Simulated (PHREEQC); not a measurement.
TMAH is added in steps, without added water, to 1 kg of water holding 0.72 mmol/kgw Na2HAsO4 and 0.25 mmol/kgw NaHCO3, at 20 °C. Oxygen is held at 0.21 atm. No CO2 enters from the air. No solid was allowed to form.

Base run: PHREEQC, ion-association model, wateq4f.dat. Each further column changes one thing. The table gives pH.

```csv
TMAH added (mol),base,NaHCO3 from 0.00025 to 5e-05 mol/kgw,NaHCO3 left out,solids may form
0,8.83,8.95,9.00,8.83
6.875e-05,9.56,9.81,9.89,9.56
0.0001604,9.96,10.19,10.26,9.96
0.0002292,10.15,10.36,10.41,10.15
0.0003208,10.33,10.51,10.56,10.33
0.0003896,10.43,10.60,10.64,10.43
0.0004813,10.55,10.70,10.74,10.55
0.00055,10.63,10.76,10.79,10.63
```

(CH3)4N+ isn't in the database: it is added as a free cation with an ion size of 4 Å. Solids allowed in the column 'solids may form': Nahcolite, Natron.
